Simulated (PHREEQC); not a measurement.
Dissolve 0.0019 mol KOH, 0.00055 mol KCl, 0.002 mol NaCl and 0.00011 mol H3PO4 per kg of water at 25 °C. It is in equilibrium with CO2 at log p = -2 (atm). Otherwise closed; pH follows from the charge balance.

Model: ion-association model, phreeqc.dat, run in PHREEQC.

- pH: 7.03
- ionic strength: 0.00450 mol/kgw
- specific conductance: 531 µS/cm
- total alkalinity: 1.79 meq/kg

```json
[
 {"species": "Cl-", "molality": "0.00255", "activity": "0.00237", "log γ": "-0.032"},
 {"species": "K+", "molality": "0.00245", "activity": "0.00228", "log γ": "-0.032"},
 {"species": "Na+", "molality": "0.00200", "activity": "0.00186", "log γ": "-0.031"},
 {"species": "HCO3-", "molality": "0.00174", "activity": "0.00162", "log γ": "-0.031"},
 {"species": "CO2", "molality": "0.000340", "activity": "0.000340", "log γ": "0.000"},
 {"species": "H2PO4-", "molality": "6.02e-5", "activity": "5.61e-5", "log γ": "-0.031"},
 {"species": "HPO4-2", "molality": "4.95e-5", "activity": "3.72e-5", "log γ": "-0.123"},
 {"species": "NaHCO3", "molality": "1.69e-6", "activity": "1.69e-6", "log γ": "0.000"},
 {"species": "CO3-2", "molality": "1.08e-6", "activity": "8.12e-7", "log γ": "-0.122"},
 {"species": "KHPO4-", "molality": "1.77e-7", "activity": "1.65e-7", "log γ": "-0.031"},
 {"species": "NaHPO4-", "molality": "1.45e-7", "activity": "1.35e-7", "log γ": "-0.031"}
]
```

This is a speciation only: nothing precipitates in the calculation.
